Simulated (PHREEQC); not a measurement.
Predominance of Mn at 25 °C: total Mn 2e-05 mol/kgw, in an inert sodium salt; pH is set by adding NaOH or an inert acid, and the ionic strength runs from 0.10 to 0.24 mol/kgw over the map. No CO2 enters from the air. The second axis is pe, inside the stability field of water, with full redox equilibrium. Solids allowed: Pyrochroite, Pyrolusite, Manganite, Hausmannite, Bixbyite. Others were left out.  Each point names the form that holds most of the Mn.

Model: ion-association model, wateq4f.dat, run in PHREEQC.

Question: At pe = -7, how does the predominant form change with pH (grid from 8 to 13, step 1)?

Answer: Mn+2 at pH 8 to 10; Pyrochroite (solid) at pH 11 to 13.

Question: At pe = 3.5, how does the predominant form change with pH (grid from 1 to 13, step 1)?

Answer: Mn+2 at pH 1 to 8; Hausmannite (solid) at pH 9 to 11; Bixbyite (solid) at pH 12; Pyrolusite (solid) at pH 13.

Phases and species missing from the database can't appear, and slow reactions may keep a real system off this map.
